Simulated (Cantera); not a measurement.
**Ignition delay**

Mixture: 2.85 % C₂H₄, 20.4 % O₂, 76.8 % N₂, at 0.444 atm, adiabatic and at constant pressure. Ignition delay is the time to a rise of 400 K.

Model: GRI-Mech 3.0 (53 species, 325 reactions), integrated in Cantera. GRI-Mech 3.0 was tuned for natural gas; its chemistry of ethylene as a main component is partial and can be far from experiment. Where the delays flatten at high temperature, the 400 K rule measures the pace of heat release, not the induction time.

```tsv
T0 (K)	delay (ms)
1225	0.423
1275	0.294
1325	0.218
1375	0.168
1425	0.134
1475	0.109
1525	0.0905
1575	0.0763
1625	0.0652
```

```json
{
  "apparent activation energy between 1525 and 1625 K": "68 kJ/mol"
}
```
